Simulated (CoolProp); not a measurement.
The fluid at 298.15 K and 1.97 MPa is throttled through a valve to 0.775 MPa with no heat exchange. The same conditions are run with several fluids, on thermodynamics alone (safety and materials aside).

The numbers come from the reference Helmholtz-energy equation of state of each fluid (R141b: Lemmon 2006; neopentane: Lemmon 2006; R115: Lemmon 2016; 1-butene: Lemmon 2005; R134a: Tillner-Roth 1994) in CoolProp.

```json
[
 {"fluid": "R141b", "temperature change (K)": "+0.5", "final phase": "liquid", "final density (kg/m³)": "(withheld)"},
 {"fluid": "neopentane", "temperature change (K)": "(withheld)", "final phase": "liquid", "final density (kg/m³)": "585"},
 {"fluid": "R115", "temperature change (K)": "(withheld)", "final phase": "two-phase, vapour fraction 0.063", "final density (kg/m³)": "569"},
 {"fluid": "1-butene", "temperature change (K)": "(withheld)", "final phase": "liquid", "final density (kg/m³)": "589"},
 {"fluid": "R134a", "temperature change (K)": "(withheld)", "final phase": "liquid", "final density (kg/m³)": "(withheld)"}
]
```

Fill in the missing entries.


- R141b, final density (kg/m³): 1230
- neopentane, temperature change (K): +0.4
- R115, temperature change (K): -5.7
- 1-butene, temperature change (K): +0.3
- R134a, temperature change (K): +0.0
- R134a, final density (kg/m³): 1210
